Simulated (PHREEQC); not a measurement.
PHREEQC input (Pitzer model, pitzer.dat):

```
SOLUTION 1
  temp 25
  units mol/kgw
  pH 7 charge
  Br 0.28
  Sr 0.14
END
```

Output (species under 1e-12 mol/kgw left out):

```
Initial solution 1.

-----------------------------Solution composition------------------------------

	Elements           Molality       Moles

	Br                2.800e-01   2.800e-01
	Sr                1.400e-01   1.400e-01

----------------------------Description of solution----------------------------

                                       pH  =   6.894      Charge balance
                                       pe  =   4.000
    Specific Conductance (µS/cm,  25°C)  = 24213
                        Density (g/cm³)  =   1.02675
                               Volume (L)  =   1.00768
                        Activity of water  =   0.993
                 Ionic strength (mol/kgw)  =   4.200e-01
                       Mass of water (kg)  =   1.000e+00
                 Total alkalinity (eq/kg)  =   4.242e-16
                       Temperature (°C)  =  25.00
                  Electrical balance (eq)  =   3.860e-12
 Percent error, 100*(Cat-|An|)/(Cat+|An|)  =   0.00
                               Iterations  =   5
                         Gamma iterations  =   3
                      Osmotic coefficient  =   0.86384
                         Density of water  =   0.99704
                                  Total H  = 1.110124e+02
                                  Total O  = 5.550622e+01

----------------------------Distribution of species----------------------------

                                                    MacInnes  MacInnes
                                MacInnes       Log       Log       Log    mole V
   Species          Molality    Activity  Molality  Activity     Gamma  cm³/mol

   OH-             1.644e-07   7.877e-08    -6.784    -7.104    -0.319     -3.07
   H+              1.644e-07   1.277e-07    -6.784    -6.894    -0.110      0.00
   H2O             5.551e+01   9.935e-01     1.744    -0.003     0.000     18.07
Br            2.800e-01
   Br-             2.800e-01   1.887e-01    -0.553    -0.724    -0.171     25.20
Sr            1.400e-01
   Sr+2            1.400e-01   3.963e-02    -0.854    -1.402    -0.548    -16.72

------------------------------Saturation indices-------------------------------

  Phase               SI** log IAP   log K(298 K,   1 atm)

  H2O(g)           -1.51     -0.00    1.50  H2O

**For a gas, SI = log10(fugacity). Fugacity = pressure * phi / 1 atm.
  For ideal gases, phi = 1.
```

This is a speciation only: nothing precipitates in the calculation. Rows of some solids may be left out of the saturation table. The pe isn't typed and stays at its default of 4, so the indices of metals, sulfur and redox gases mean little.
